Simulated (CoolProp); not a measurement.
The fluid at 277.5 K and 1.68 MPa flows at 0.15 m/s in a round tube of 100 mm bore and 1.5 µm roughness, fully developed (64/Re and Nu = 3.66 if laminar; Colebrook and Gnielinski if turbulent). The same conditions are run with several fluids, on thermodynamics alone (safety and materials aside).

Values from CoolProp's reference Helmholtz-energy equation of state of each fluid (R1234yf: Lemmon 2022; R236EA: Rui 2013; n-hexane: Thol 2019; R152A: Outcalt 1996; propane: Lemmon 2009).

```
fluid     Reynolds number  Darcy friction factor  pressure drop (Pa/m)  heat-transfer coefficient (W/(m² K))  mass flow (kg/h)
--------  ---------------  ---------------------  --------------------  ------------------------------------  ----------------
R1234yf             90900                 0.0184                  2.42                                   [?]               [?]
R236EA              42200                    [?]                  3.66                                   [?]              6340
n-hexane            27000                 0.0241                  1.83                                   [?]              2860
R152A                 [?]                 0.0196                  2.10                                   338              4040
propane               [?]                 0.0198                  1.17                                   290              2230
```

Q: Some entries are withheld; supply them.

A: 
- R1234yf, heat-transfer coefficient (W/(m² K)): 288
- R1234yf, mass flow (kg/h): 4960
- R236EA, Darcy friction factor: 0.0218
- R236EA, heat-transfer coefficient (W/(m² K)): 256
- n-hexane, heat-transfer coefficient (W/(m² K)): 237
- R152A, Reynolds number: 68100
- propane, Reynolds number: 64400

Transport values come from each fluid's own correlations; those of R1234yf, R236EA, R152A are estimates that may be off by 10 % or more.
